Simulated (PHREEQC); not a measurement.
Make-up at 10 °C: 1.7 mol NaCl and 0.061 mol Na2SO4 per kg of water. It is in equilibrium with CO2 at log p = -2 (atm). Otherwise closed; pH follows from the charge balance.

Model: Pitzer model, pitzer.dat, run in PHREEQC.

**Question.** Give the saturation index SI = log(IAP/K) of Thenardite (Na2SO4), Mirabilite (Na2SO4:10H2O), Halite (NaCl), before anything precipitates. Which could form?

**Answer.** Thenardite -2.23; Mirabilite -0.75; Halite -1.45. All of them are undersaturated. (pH 4.73.)

In brines, pH and single-ion activities rest on the MacInnes convention. Away from 25 °C the constants follow the database's enthalpies or fits; those with neither stay at their 25 °C values.
